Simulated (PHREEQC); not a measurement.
PHREEQC input (ion-association model, wateq4f.dat):

```
SOLUTION_MASTER_SPECIES
  Tma  Tma+  0  Tma  74.145  # tetramethylammonium, taken as a free cation
SOLUTION_SPECIES
  Tma+ = Tma+
    -log_k 0
    -gamma 4.0 0
  PO4-3 + 3H+ = H3PO4  # constants of phreeqc.dat
    -log_k 21.721
    -delta_h -10.1 kJ
SOLUTION 1
  temp 90
  units mol/kgw
  pH 7 charge
  Tma 0.0026
  P 0.063
  K 0.189
END
```

Output:

```
Initial solution 1.

-----------------------------Solution composition------------------------------

	Elements           Molality       Moles

	K                 1.890e-01   1.890e-01
	P                 6.300e-02   6.300e-02
	Tma               2.600e-03   2.600e-03

----------------------------Description of solution----------------------------

                                       pH  =  10.863      Charge balance
                                       pe  =   4.000
                        Activity of water  =   0.995
                 Ionic strength (mol/kgw)  =   2.963e-01
                       Mass of water (kg)  =   1.000e+00
                 Total alkalinity (eq/kg)  =   1.286e-01
                       Temperature (°C)  =  90.00
                  Electrical balance (eq)  =  -7.222e-10
 Percent error, 100*(Cat-|An|)/(Cat+|An|)  =  -0.00
                               Iterations  =   9
                                  Total H  = 1.110939e+02
                                  Total O  = 5.580026e+01

----------------------------Distribution of species----------------------------

                                               Log       Log       Log    mole V
   Species          Molality    Activity  Molality  Activity     Gamma  cm³/mol

   OH-             4.205e-02   2.695e-02    -1.376    -1.570    -0.193     (0)
   H+              1.805e-11   1.371e-11   -10.744   -10.863    -0.119      0.00
   H2O             5.551e+01   9.950e-01     1.744    -0.002     0.000     18.66
H(0)          1.461e-33
   H2              7.304e-34   7.819e-34   -33.136   -33.107     0.030     (0)
K             1.890e-01
   K+              1.863e-01   1.206e-01    -0.730    -0.919    -0.189     (0)
   KHPO4-          2.717e-03   1.883e-03    -2.566    -2.725    -0.159     (0)
O(0)          2.104e-09
   O2              1.052e-09   1.127e-09    -8.978    -8.948     0.030     (0)
P             6.300e-02
   HPO4-2          3.673e-02   8.007e-03    -1.435    -2.097    -0.662     (0)
   PO4-3           2.355e-02   7.649e-04    -1.628    -3.116    -1.488     (0)
   KHPO4-          2.717e-03   1.883e-03    -2.566    -2.725    -0.159     (0)
   H2PO4-          1.891e-06   1.311e-06    -5.723    -5.882    -0.159     (0)
   H3PO4           4.669e-15   4.998e-15   -14.331   -14.301     0.030     (0)
Tma           2.600e-03
   Tma+            2.600e-03   1.706e-03    -2.585    -2.768    -0.183     (0)

------------------------------Saturation indices-------------------------------

  Phase               SI** log IAP   log K(363 K,   1 atm)

  H2(g)           -29.73    -33.11   -3.38  H2
  H2O(g)           -0.13     -0.00    0.13  H2O
  O2(g)            -5.83     -8.95   -3.11  O2

**For a gas, SI = log10(fugacity). Fugacity = pressure * phi / 1 atm.
  For ideal gases, phi = 1.
```

Precipitation was switched off in this run. (CH3)4N+ isn't in the database: it is added as a free cation with an ion size of 4 Å. H3PO4, which wateq4f.dat lacks, is added to it with the constant of phreeqc.dat. At this temperature some constants are extrapolated from 25 °C, and those without enthalpy data are left unchanged. Rows of some solids may be left out of the saturation table. The pe isn't typed and stays at its default of 4, so the indices of metals, sulfur and redox gases mean little. Solids whose constants lack an enthalpy keep their 25 °C log K in the table.
